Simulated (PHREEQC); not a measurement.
Predominance of Mn at 25 °C: total Mn 7e-06 mol/kgw, in an inert sodium salt; pH is set by adding NaOH or an inert acid, and the ionic strength runs from 0.0011 to 0.40 mol/kgw over the map. No CO2 enters from the air. The second axis is log10 of total C(4) in mol/kgw; Mn is present as Mn(2), closed to oxygen. Solids allowed: Rhodochrosite, Pyrochroite. Others were left out.  Each point names the form that holds most of the Mn.

The numbers come from PHREEQC with the ion-association model, wateq4f.dat.

```
log total C(4) | pH from 2 to 12 in steps of 0.62
    -1 | 1  1  1  1  1  1  1  4  2  2  2  2  2  2  2  2  2
 -1.33 | 1  1  1  1  1  1  1  1  2  2  2  2  2  2  2  2  2
 -1.67 | 1  1  1  1  1  1  1  1  1  2  2  2  2  2  2  2  2
    -2 | 1  1  1  1  1  1  1  1  1  2  2  2  2  2  2  2  3
 -2.33 | 1  1  1  1  1  1  1  1  1  2  2  2  2  2  2  2  3
 -2.67 | 1  1  1  1  1  1  1  1  1  2  2  2  2  2  2  2  3
    -3 | 1  1  1  1  1  1  1  1  1  1  2  2  2  2  2  2  3
 -3.33 | 1  1  1  1  1  1  1  1  1  1  2  2  2  2  2  2  3
 -3.67 | 1  1  1  1  1  1  1  1  1  1  1  2  2  2  2  3  3
    -4 | 1  1  1  1  1  1  1  1  1  1  1  2  2  2  2  3  3
 -4.33 | 1  1  1  1  1  1  1  1  1  1  1  1  2  2  2  3  3
 -4.67 | 1  1  1  1  1  1  1  1  1  1  1  1  1  2  3  3  3
    -5 | 1  1  1  1  1  1  1  1  1  1  1  1  1  1  3  3  3
```

Key: 1 = Mn+2, 2 = Rhodochrosite (solid), 3 = Pyrochroite (solid), 4 = MnHCO3+.

Phases and species missing from the database can't appear, and slow reactions may keep a real system off this map.
